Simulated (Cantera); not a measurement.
Predominance diagram of Fe at 952 °C against the partial pressures of O₂ and S₂ (log10, bar). Source: NASA polynomial tables (part measured, part estimated), evaluated in Cantera. Candidates: Fe(γ), FeO(s), FeS(s), Fe₂O₃(s), Fe₃O₄(s). Only these pure phases compete in this equilibrium. FeO, FeS: taken at fixed stoichiometry.

Q: Which phase is stable at these pairs, and which metal-bearing vapour leads over it? (-22.8, -10.1); (-17.8, 0); (-12.8, -4.6); (-10.2, -6.4); (-15.2, -9.2); (-24, -11); (-19, -4.6)

A: 
```tsv
log p(O₂)	log p(S₂)	phase	chief vapour	log p (bar)
-22.8	-10.1	Fe(γ)	Fe	-9.9
-17.8	0	FeS(s)	Fe	-13.5
-12.8	-4.6	FeO(s)	Fe	-11.8
-10.2	-6.4	Fe₃O₄(s)	Fe	-13.4
-15.2	-9.2	FeO(s)	Fe	-10.6
-24	-11	Fe(γ)	Fe	-9.9
-19	-4.6	FeS(s)	Fe	-11.2
```
